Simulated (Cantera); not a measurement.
A perfectly stirred reactor is fed with C₂H₄ : O₂ : N₂ = 1 : 3.41 : 12.8 (molar parts), at 1050 Torr; it is adiabatic with a 800 K inlet, and is followed from long to short residence time, starting on the burning branch (τ in s: 0.072, 0.029, 0.011, 0.0046, 0.0018, 0.00073, 0.00029, 0.00012, 4.7e-05, 1.9e-05, 7.5e-06).

Detailed kinetics in Cantera: GRI-Mech 3.0 (53 species, 325 reactions). GRI-Mech 3.0 was tuned for natural gas; its chemistry of ethylene as a main component is partial and can be far from experiment.

x: mole fraction; the columns are a selection and need not sum to one.

| τ (s) | T (K) | x C₂H₄ | x O₂ | x NO₂ | x H₂O₂ | x HCN | x C₂H₂ |
|---|---|---|---|---|---|---|---|
| 0.072 | 2514 | 4.10e-7 | 0.0284 | 2.76e-6 | 1.52e-7 | 1.09e-7 | 3.60e-7 |
| 0.029 | 2510 | 9.89e-7 | 0.0291 | 2.36e-6 | 1.51e-7 | 2.24e-7 | 8.44e-7 |
| 0.011 | 2499 | 2.46e-6 | 0.0304 | 1.71e-6 | 1.48e-7 | 3.97e-7 | 1.96e-6 |
| 0.0046 | 2474 | 5.31e-6 | 0.0323 | 1.05e-6 | 1.41e-7 | 5.23e-7 | 3.81e-6 |
| 0.0018 | 2420 | 1.14e-5 | 0.0350 | 4.83e-7 | 1.37e-7 | 5.48e-7 | 6.89e-6 |
| 0.00073 | 2342 | 2.30e-5 | 0.0381 | 1.88e-7 | 1.49e-7 | 5.21e-7 | 1.15e-5 |
| 0.00029 | 2248 | [?] | 0.0413 | [?] | [?] | [?] | [?] |
| 0.00012 | 2157 | [?] | [?] | [?] | [?] | [?] | [?] |
| 4.7e-5 | 2062 | 0.000274 | 0.0502 | 1.63e-8 | 3.19e-7 | 1.28e-6 | 8.95e-5 |
| 1.9e-5 | 1953 | 0.000887 | 0.0613 | 8.61e-9 | 4.67e-7 | 2.53e-6 | 0.000269 |
| 7.5e-6 | 800 | 0.0581 | 0.198 | <1e-12 | <1e-12 | <1e-12 | <1e-12 |

Question: Some entries are withheld; supply them.

Answer: 
- 0.00029, x C₂H₄: 4.84e-5
- 0.00029, x NO₂: 7.08e-8
- 0.00029, x H₂O₂: 1.84e-7
- 0.00029, x HCN: 5.66e-7
- 0.00029, x C₂H₂: 2.04e-5
- 0.00012, x C₂H₄: 0.000106
- 0.00012, x O₂: 0.0448
- 0.00012, x NO₂: 3.22e-8
- 0.00012, x H₂O₂: 2.37e-7
- 0.00012, x HCN: 7.60e-7
- 0.00012, x C₂H₂: 3.89e-5
